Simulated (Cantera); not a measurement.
**Reactions in the system H-N-Nb-O**

Standard-state values (1 bar) from the NASA 1993 polynomials, evaluated with Cantera. Values are per mole of reaction as written; species without (g) are pure solids or liquids, kept so even where they would boil at 1 bar. NbO: taken at fixed stoichiometry.

NbO + NO(g) + 3 H(g) = NbO2 + NH3(g)

```tsv
T (K)	ΔH° (kJ)	ΔS° (J/K)	ΔG° (kJ)	log10 K
300	-1166.6	-353.9	-1060.4	184.63
750	-1179.1	-380.9	-893.4	62.22
800	-1179.9	-381.9	-874.3	57.09
850	-1180.5	-382.7	-855.2	52.55
900	-1181.0	-383.3	-836.1	48.52
950	-1181.3	-383.7	-816.9	44.91
1000	-1181.6	-383.9	-797.7	41.67
1050	-1181.8	-384.1	-778.5	38.73
```
